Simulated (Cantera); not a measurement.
**Dilute partial oxidation**

An isothermal, constant-pressure homogeneous reactor starts with C2H6 : O2 : N2 : H2 = 0.013 : 0.024 : 1 : 0.011 (molar parts), equivalence ratio 2.1, at 1450 K and 1.01 bar.

Cantera simulation using GRI-Mech 3.0 (53 species, 325 reactions); the numbers are that mechanism's predictions, not measurements. The temperature is held fixed by assumption; the heat of reaction is taken as removed at once.

```json
[
 {"t (s)": "6.00e-6", "x C2H6": "0.0124", "x O2": "0.0229", "x HCO": "4.29e-12", "x NO": "<1e-12", "x O": "4.20e-8", "x H2": "0.0105"},
 {"t (s)": "3.52e-5", "x C2H6": "0.0120", "x O2": "0.0228", "x HCO": "1.68e-8", "x NO": "6.23e-12", "x O": "1.23e-6", "x H2": "0.0107"},
 {"t (s)": "0.000207", "x C2H6": "0.00398", "x O2": "0.0199", "x HCO": "2.79e-6", "x NO": "4.73e-9", "x O": "7.99e-6", "x H2": "0.0160"},
 {"t (s)": "0.00122", "x C2H6": "4.00e-5", "x O2": "0.00304", "x HCO": "1.64e-7", "x NO": "2.74e-7", "x O": "2.93e-6", "x H2": "0.0218"},
 {"t (s)": "0.00715", "x C2H6": "7.81e-6", "x O2": "0.000466", "x HCO": "2.69e-9", "x NO": "2.42e-7", "x O": "9.69e-8", "x H2": "0.0210"},
 {"t (s)": "0.0420", "x C2H6": "1.12e-6", "x O2": "7.42e-5", "x HCO": "2.27e-10", "x NO": "1.99e-7", "x O": "3.21e-9", "x H2": "0.0210"},
 {"t (s)": "0.247", "x C2H6": "1.75e-7", "x O2": "6.11e-6", "x HCO": "6.02e-11", "x NO": "1.72e-7", "x O": "8.40e-11", "x H2": "0.0214"},
 {"t (s)": "1.45", "x C2H6": "1.19e-7", "x O2": "1.13e-9", "x HCO": "4.83e-11", "x NO": "1.13e-7", "x O": "<1e-12", "x H2": "0.0224"},
 {"t (s)": "8.51", "x C2H6": "9.70e-8", "x O2": "<1e-12", "x HCO": "4.68e-11", "x NO": "1.21e-8", "x O": "<1e-12", "x H2": "0.0241"},
 {"t (s)": "50.0", "x C2H6": "5.77e-8", "x O2": "<1e-12", "x HCO": "5.12e-11", "x NO": "4.86e-9", "x O": "<1e-12", "x H2": "0.0257"}
]
```
x: mole fraction; the columns are a selection and need not sum to one.

Equilibrium at this temperature and pressure: C2H6 <1e-12, O2 <1e-12, HCO 6.55e-11, NO 1.13e-9, O 1.00e-12, H2 0.0304 (gas phase only).
